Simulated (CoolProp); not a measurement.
The fluid at 293.15 K and 0.74 MPa flows at 18 m/s in a round tube of 25 mm bore and 1.5 µm roughness, fully developed (64/Re and Nu = 3.66 if laminar; Colebrook and Gnielinski if turbulent). The same conditions are run with several fluids, on thermodynamics alone (safety and materials aside).

Computed with CoolProp (reference Helmholtz-energy equation of state of each fluid (oxygen: Schmidt 1985; methane: Setzmann 1991; CHF3 (R23): Penoncello 2003; CH2F2 (R32): Tillner-Roth 1997; ethane: Bücker 2006)).

```csv
fluid,Reynolds number,Darcy friction factor,pressure drop (Pa/m),heat-transfer coefficient (W/(m² K)),mass flow (kg/h)
oxygen,___,___,1010,363,311
methane,200000,0.0161,516,449,157
CHF3 (R23),693000,0.0134,1960,577,721
CH2F2 (R32),___,0.0136,1550,566,560
ethane,467000,0.0141,888,605,309
```

Q: Fill in the missing entries.

A: 
- oxygen, Reynolds number: 215000
- oxygen, Darcy friction factor: 0.0159
- CH2F2 (R32), Reynolds number: 601000

Transport values come from each fluid's own correlations; those of CH2F2 (R32) are estimates that may be off by 10 % or more.
